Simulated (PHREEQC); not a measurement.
Part of a PHREEQC output (ion-association model, phreeqc.dat) (species under 1e-09 mol/kgw left out):

```
Initial solution 1.

-----------------------------Solution composition------------------------------

	Elements           Molality       Moles

	Cl                4.200e-01   4.200e-01
	Fe(2)             2.100e-01   2.100e-01
	N(-3)             1.300e-03   1.300e-03
	P                 1.900e-02   1.900e-02
	S(-2)             1.300e-03   1.300e-03

----------------------------Description of solution----------------------------

                                       pH  =   1.895      Charge balance
                                       pe  =   4.000
    Specific Conductance (µS/cm,  25°C)  = 34477
                        Density (g/cm³)  =   1.02139
                               Volume (L)  =   1.00701
                        Activity of water  =   0.989
                 Ionic strength (mol/kgw)  =   5.738e-01
                       Mass of water (kg)  =   1.000e+00
                 Total alkalinity (eq/kg)  =  -1.770e-02
                       Temperature (°C)  =  25.00
                  Electrical balance (eq)  =   5.704e-17
 Percent error, 100*(Cat-|An|)/(Cat+|An|)  =   0.00
                               Iterations  =  13
                                  Total H  = 1.110759e+02
                                  Total O  = 5.558222e+01

----------------------------Distribution of species----------------------------

                                               Log       Log       Log    mole V
   Species          Molality    Activity  Molality  Activity     Gamma  cm³/mol

   H+              1.677e-02   1.274e-02    -1.776    -1.895    -0.119      0.00
   H2O             5.551e+01   9.893e-01     1.744    -0.005     0.000     18.07
Cl            4.200e-01
   Cl-             4.001e-01   2.564e-01    -0.398    -0.591    -0.193     18.73
   FeCl+           1.990e-02   1.468e-02    -1.701    -1.833    -0.132     (0)
Fe(2)         2.100e-01
   Fe+2            1.729e-01   4.148e-02    -0.762    -1.382    -0.620    -20.80
   FeCl+           1.990e-02   1.468e-02    -1.701    -1.833    -0.132     (0)
   FeH2PO4+        1.724e-02   1.179e-02    -1.764    -1.928    -0.165     (0)
   FeHPO4          4.000e-07   4.565e-07    -6.398    -6.341     0.057     (0)
   Fe(HS)2         5.745e-09   6.556e-09    -8.241    -8.183     0.057     (0)
   FeOH+           1.514e-09   1.018e-09    -8.820    -8.992    -0.172     (0)
N(-3)         1.300e-03
   NH4+            1.300e-03   7.512e-04    -2.886    -3.124    -0.238     18.41
P             1.900e-02
   FeH2PO4+        1.724e-02   1.179e-02    -1.764    -1.928    -0.165     (0)
   H3PO4           9.325e-04   1.064e-03    -3.030    -2.973     0.057     47.41
   H2PO4-          8.292e-04   5.673e-04    -3.081    -3.246    -0.165     34.54
   FeHPO4          4.000e-07   4.565e-07    -6.398    -6.341     0.057     (0)
   HPO4-2          1.350e-08   2.764e-09    -7.870    -8.558    -0.689      9.45
S(-2)         1.300e-03
   H2S             1.300e-03   1.484e-03    -2.886    -2.829     0.057     37.16
   HS-             2.142e-08   1.332e-08    -7.669    -7.876    -0.206     21.29
   Fe(HS)2         5.745e-09   6.556e-09    -8.241    -8.183     0.057     (0)

------------------------------Saturation indices-------------------------------

  Phase               SI** log IAP   log K(298 K,   1 atm)

  FeS(ppt)         -3.45     -7.36   -3.92  FeS
  H2(g)           -11.84    -14.94   -3.10  H2
  H2O(g)           -1.51     -0.00    1.50  H2O
  H2S(g)           -1.78     -9.77   -7.99  H2S
  Mackinawite      -2.71     -7.36   -4.65  FeS
  NH3(g)          -12.27    -10.47    1.80  NH3
  O2(g)           -59.62    -62.51   -2.89  O2
  Pyrite           13.14     -5.34  -18.48  FeS2
  Sulfur            4.08      8.96    4.88  S
  Vivianite        -6.20    -42.20  -36.00  Fe3(PO4)2:8H2O

**For a gas, SI = log10(fugacity). Fugacity = pressure * phi / 1 atm.
  For ideal gases, phi = 1.
```

Q: What share of the Fe does its main species hold, and what mean charge does dissolved Fe carry?

A: Fe+2 holds 82 % of the Fe; over all its species the charge per Fe is 1.82.

Precipitation was switched off in this run. Rows of some solids may be left out of the saturation table. The pe isn't typed and stays at its default of 4, so the indices of metals, sulfur and redox gases mean little. The printed conductance leaves out ions that have no diffusion coefficient in the database.
